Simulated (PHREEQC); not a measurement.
Part of a PHREEQC output (ion-association model, wateq4f.dat) (species under 1e-09 mol/kgw left out):

```
Initial solution 1.

-----------------------------Solution composition------------------------------

	Elements           Molality       Moles

	Cl                1.218e-01   1.218e-01
	Cu(2)             6.000e-02   6.000e-02
	Ni                9.200e-04   9.200e-04
	S(6)              2.700e-02   2.700e-02

----------------------------Description of solution----------------------------

                                       pH  =   1.464      Charge balance
                                       pe  =   4.000
                        Activity of water  =   0.996
                 Ionic strength (mol/kgw)  =   2.021e-01
                       Mass of water (kg)  =   1.000e+00
                 Total alkalinity (eq/kg)  =  -5.400e-02
                       Temperature (°C)  =  23.00
                  Electrical balance (eq)  =   3.319e-12
 Percent error, 100*(Cat-|An|)/(Cat+|An|)  =   0.00
                               Iterations  =   9
                                  Total H  = 1.110664e+02
                                  Total O  = 5.561422e+01

----------------------------Distribution of species----------------------------

                                               Log       Log       Log    mole V
   Species          Molality    Activity  Molality  Activity     Gamma  cm³/mol

   H+              4.309e-02   3.438e-02    -1.366    -1.464    -0.098      0.00
   H2O             5.551e+01   9.959e-01     1.744    -0.002     0.000     18.06
Cl            1.218e-01
   Cl-             1.170e-01   8.331e-02    -0.932    -1.079    -0.148     (0)
   CuCl+           4.440e-03   3.189e-03    -2.353    -2.496    -0.144     (0)
   CuCl2           1.332e-04   1.396e-04    -3.875    -3.855     0.020     (0)
   NiCl+           6.427e-05   4.800e-05    -4.192    -4.319    -0.127     (0)
   NiCl2           1.386e-05   1.452e-05    -4.858    -4.838     0.020     (0)
   CuCl3-          5.543e-08   3.982e-08    -7.256    -7.400    -0.144     (0)
Cu(2)         6.000e-02
   Cu+2            4.793e-02   1.570e-02    -1.319    -1.804    -0.485     (0)
   CuSO4           7.493e-03   7.850e-03    -2.125    -2.105     0.020     (0)
   CuCl+           4.440e-03   3.189e-03    -2.353    -2.496    -0.144     (0)
   CuCl2           1.332e-04   1.396e-04    -3.875    -3.855     0.020     (0)
   CuCl3-          5.543e-08   3.982e-08    -7.256    -7.400    -0.144     (0)
   CuOH+           6.331e-09   4.547e-09    -8.199    -8.342    -0.144     (0)
Ni            9.200e-04
   Ni+2            7.376e-04   2.294e-04    -3.132    -3.639    -0.507     (0)
   NiSO4           1.042e-04   1.092e-04    -3.982    -3.962     0.020     (0)
   NiCl+           6.427e-05   4.800e-05    -4.192    -4.319    -0.127     (0)
   NiCl2           1.386e-05   1.452e-05    -4.858    -4.838     0.020     (0)
   Ni(SO4)2-2      4.765e-08   1.482e-08    -7.322    -7.829    -0.507     (0)
S(6)          2.700e-02
   HSO4-           1.091e-02   7.950e-03    -1.962    -2.100    -0.137     (0)
   SO4-2           8.496e-03   2.484e-03    -2.071    -2.605    -0.534     (0)
   CuSO4           7.493e-03   7.850e-03    -2.125    -2.105     0.020     (0)
   NiSO4           1.042e-04   1.092e-04    -3.982    -3.962     0.020     (0)
   Ni(SO4)2-2      4.765e-08   1.482e-08    -7.322    -7.829    -0.507     (0)

------------------------------Saturation indices-------------------------------

  Phase               SI** log IAP   log K(296 K,   1 atm)

  Antlerite       -10.46     -2.17    8.29  Cu3(OH)4SO4
  Atacamite        -7.73     -0.30    7.43  Cu2(OH)3Cl
  Brochantite     -16.39     -1.05   15.34  Cu4(OH)6SO4
  Bunsenite       -13.28     -0.71   12.57  NiO
  Chalcanthite     -1.77     -4.42   -2.65  CuSO4:5H2O
  Cu(OH)2          -7.60      1.12    8.72  Cu(OH)2
  CuOCuSO4        -14.99     -3.29   11.71  CuO:CuSO4
  CuSO4            -7.51     -4.41    3.10  CuSO4
  H2(g)           -10.93    -14.07   -3.14  H2
  H2O(g)           -1.56     -0.00    1.56  H2O
  Langite         -18.04     -1.05   16.99  Cu4(OH)6SO4:H2O
  Melanothallite   -7.75     -3.96    3.79  CuCl2
  Morenosite       -3.88     -6.26   -2.37  NiSO4:7H2O
  Ni(OH)2         -11.36     -0.72   10.65  Ni(OH)2
  Ni4(OH)6SO4     -40.39     -8.39   32.00  Ni4(OH)6SO4
  O2(g)           -62.02    -64.90   -2.88  O2
  Retgersite       -4.21     -6.26   -2.05  NiSO4:6H2O
  Tenorite         -6.57      1.12    7.70  CuO

**For a gas, SI = log10(fugacity). Fugacity = pressure * phi / 1 atm.
  For ideal gases, phi = 1.
```

What share of the Cu does its main species hold, and what mean charge does dissolved Cu carry?

Cu+2 holds 80 % of the Cu; over all its species the charge per Cu is 1.67.

No solid was allowed to form. Complexes and solids missing from the database can't appear. Rows of some solids may be left out of the saturation table. The pe isn't typed and stays at its default of 4, so the indices of metals, sulfur and redox gases mean little.
